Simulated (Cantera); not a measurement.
TiN + N₂ (sublimation and decomposition of ceramics)

Feed: 1 mol TiN, 0.37 mol N₂, equilibrated at 0.0133 bar.

Cantera equilibrium calculation (NASA polynomials, part measured and part estimated; ideal gas, pure solids and liquids). Candidate condensed phases: Ti, TiN; 3 gas species. TiN: taken at fixed stoichiometry. Kinetics and transport are ignored.

```csv
T (K),x N₂,x Ti,x N,n TiN(s)
1673,1.00,7.64e-11,2.79e-11,1.00
1773,1.00,1.90e-9,1.94e-10,1.00
1873,1.00,3.32e-8,1.10e-9,1.00
1973,1.00,4.33e-7,5.26e-9,1.00
2073,1.000,4.38e-6,2.16e-8,1.000
2173,1.000,3.56e-5,7.79e-8,1.000
2273,1.000,0.000240,2.51e-7,1.000
2373,0.999,0.00137,7.33e-7,0.999
2473,0.993,0.00678,1.96e-6,0.997
2573,0.970,0.0298,4.81e-6,0.988
2673,0.878,0.122,1.06e-5,0.945
2773,0.465,0.535,1.69e-5,0
2873,0.465,0.535,3.50e-5,0
```
x: gas mole fraction; n: condensed amount in mol.

From 1673 K to 2673 K the condensed part is TiN(s). From 2773 K to 2873 K nothing is condensed.
